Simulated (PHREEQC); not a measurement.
**Arsenic or selenium liquor**

Solution (65 °C): 0.00048 mol/kgw Na2SeO4 and 0.071 mol/kgw NH3. Closed to the air; pH follows from the charge balance.

Equilibrium calculation in PHREEQC: ion-association model, wateq4f.dat.

Each row changes one thing in this solution. No solid was allowed to form.

| case | pH | ionic strength (mol/kgw) |
|---|---|---|
| as made | 9.97 | 0.00262 |
| Na2SeO4 replaced by NaAsO2 at the same molality | 9.97 | 0.00164 |
| NH3 replaced by NH4Br at the same molality | 4.76 | 0.0724 |
| temperature from 65 to 35 °C | 10.74 | 0.00263 |
| Na2SeO4 from 0.00048 to 9.6e-05 mol/kgw | 9.97 | 0.00145 |
| NH3 left out | 6.47 | 0.00144 |
| Na2SeO4 from 0.00048 to 0.00072 mol/kgw | 9.97 | 0.00335 |
| temperature from 65 to 40 °C | 10.60 | 0.00264 |
| Na2SeO4 replaced by Na2SO4 at the same molality | 9.97 | 0.00261 |

At this temperature some constants are extrapolated from 25 °C, and those without enthalpy data are left unchanged.
